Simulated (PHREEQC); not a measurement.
PHREEQC input (Pitzer model, pitzer.dat):

```
SOLUTION 1
  temp 25
  units mol/kgw
  pH 7 charge
  Na 5.5
  B 0.4
  Br 0.069
  K 0.069
END
```

Output:

```
Initial solution 1.

-----------------------------Solution composition------------------------------

	Elements           Molality       Moles

	B                 4.000e-01   4.000e-01
	Br                6.900e-02   6.900e-02
	K                 6.900e-02   6.900e-02
	Na                5.500e+00   5.500e+00

----------------------------Description of solution----------------------------

                                       pH  =  15.007      Charge balance
                                       pe  =   4.000
    Specific Conductance (µS/cm,  25°C)  = 442174
                        Density (g/cm³)  =   1.21272
                               Volume (L)  =   1.03316
                        Activity of water  =   0.764
                 Ionic strength (mol/kgw)  =   5.569e+00
                       Mass of water (kg)  =   1.000e+00
                 Total alkalinity (eq/kg)  =   5.500e+00
                       Temperature (°C)  =  25.00
                  Electrical balance (eq)  =   1.940e-11
 Percent error, 100*(Cat-|An|)/(Cat+|An|)  =   0.00
                               Iterations  =  26
                         Gamma iterations  =   6
                      Osmotic coefficient  =   1.34344
                         Density of water  =   0.99704
                                  Total H  = 1.177124e+02
                                  Total O  = 6.220622e+01

----------------------------Distribution of species----------------------------

                                                    MacInnes  MacInnes
                                MacInnes       Log       Log       Log    mole V
   Species          Molality    Activity  Molality  Activity     Gamma  cm³/mol

   OH-             5.100e+00   7.850e+00     0.708     0.895     0.187      4.16
   H+              2.587e-15   9.848e-16   -14.587   -15.007    -0.419      0.00
   H2O             5.551e+01   7.637e-01     1.744    -0.117     0.000     18.07
B             4.000e-01
   B(OH)4-         4.000e-01   1.580e-01    -0.398    -0.801    -0.404     (0)
   B(OH)3          1.047e-06   3.532e-07    -5.980    -6.452    -0.472     39.23
   B4O5(OH)4-2     1.792e-09   2.645e-12    -8.747   -11.578    -2.831     (0)
   B3O3(OH)4-      2.470e-11   2.274e-12   -10.607   -11.643    -1.036     (0)
Br            6.900e-02
   Br-             6.900e-02   3.444e-02    -1.161    -1.463    -0.302     26.14
K             6.900e-02
   K+              6.900e-02   8.736e-02    -1.161    -1.059     0.102     11.94
Na            5.500e+00
   Na+             5.500e+00   4.689e+00     0.740     0.671    -0.069      1.16

------------------------------Saturation indices-------------------------------

  Phase               SI** log IAP   log K(298 K,   1 atm)

  Borax            -7.50      4.96   12.46  Na2(B4O5(OH)4):8H2O
  Boric_acid,s     -6.42     -6.45   -0.03  B(OH)3
  H2O(g)           -1.62     -0.12    1.50  H2O
  K2B4O7:4H2O     -11.70      2.20   13.91  K2B4O7:4H2O
  KB5O8:4H2O      -22.63    -17.96    4.67  KB5O8:4H2O
  NaB5O8:5H2O     -22.24    -16.35    5.89  NaB5O8:5H2O
  NaBO2:4H2O       -0.69      8.87    9.57  NaBO2:4H2O

**For a gas, SI = log10(fugacity). Fugacity = pressure * phi / 1 atm.
  For ideal gases, phi = 1.
```

This is a speciation only: nothing precipitates in the calculation. In brines, pH and single-ion activities rest on the MacInnes convention. Rows of some solids may be left out of the saturation table. The pe isn't typed and stays at its default of 4, so the indices of metals, sulfur and redox gases mean little. The printed conductance leaves out ions that have no diffusion coefficient in the database.
